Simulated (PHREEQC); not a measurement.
## Metal-bearing waste water (model solution)

Solution (10 °C): 0.47 mol/kgw Pb(NO3)2, 0.00025 mol/kgw H3AsO4 and 0.0061 mol/kgw HCl. Closed to the air; pH follows from the charge balance.

Model: ion-association model, wateq4f.dat, run in PHREEQC.

Problem. Give the saturation index SI = log(IAP/K) of Pb(OH)2 (Pb(OH)2), Cotunnite (PbCl2), before anything precipitates. Which could form?

Solution. Pb(OH)2 -5.39; Cotunnite -1.80. All of them are undersaturated. (pH 2.33.)

Caution: at this ionic strength the ion-association model is outside its range; a Pitzer model would be the better tool where its parameters exist. Away from 25 °C the constants follow the database's enthalpies or fits; those with neither stay at their 25 °C values. The database has no arsenate complexes of Pb.
